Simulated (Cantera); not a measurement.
**Dilute partial oxidation**

An isothermal, constant-pressure homogeneous reactor starts with 1.37 % CH₂O, 0.452 % O₂, 98.2 % N₂, at 1250 K and 0.987 atm.

Detailed kinetics in Cantera: GRI-Mech 3.0 (53 species, 325 reactions).

| t (s) | x CH₂O | x O₂ | x CO₂ | x HO₂ | x H₂O₂ |
|---|---|---|---|---|---|
| 3.00e-5 | 0.0137 | 0.00452 | <1e-12 | 3.45e-7 | 4.14e-8 |
| 8.66e-5 | 0.0137 | 0.00451 | 1.40e-11 | 1.19e-6 | 3.42e-7 |
| 0.000250 | 0.0137 | 0.00450 | 1.96e-9 | 7.48e-6 | 3.55e-6 |
| 0.000721 | 0.0108 | 0.00395 | 5.48e-6 | 0.000138 | 0.000127 |
| 0.00208 | 1.61e-9 | 0.00175 | 0.000408 | 6.90e-7 | 1.28e-8 |
| 0.00600 | 5.15e-10 | 4.96e-7 | 0.00271 | 2.17e-10 | 5.66e-10 |
| 0.0173 | 2.02e-10 | 2.56e-8 | 0.00322 | 1.24e-11 | 8.14e-11 |
| 0.0500 | 9.44e-11 | 2.23e-9 | 0.00345 | 1.18e-12 | 1.19e-11 |
| 0.144 | 5.82e-11 | 2.31e-10 | 0.00359 | <1e-12 | 1.55e-12 |
| 0.416 | 4.60e-11 | 2.55e-11 | 0.00367 | <1e-12 | <1e-12 |
| 1.20 | 4.19e-11 | 2.91e-12 | 0.00372 | <1e-12 | <1e-12 |
| 3.47 | 4.05e-11 | <1e-12 | 0.00375 | <1e-12 | <1e-12 |
| 10.0 | 4.00e-11 | <1e-12 | 0.00377 | <1e-12 | <1e-12 |
x: mole fraction; the columns are a selection and need not sum to one.

Equilibrium at this temperature and pressure: CH₂O 3.98e-11, O₂ <1e-12, CO₂ 0.00381, HO₂ <1e-12, H₂O₂ <1e-12 (gas phase only).
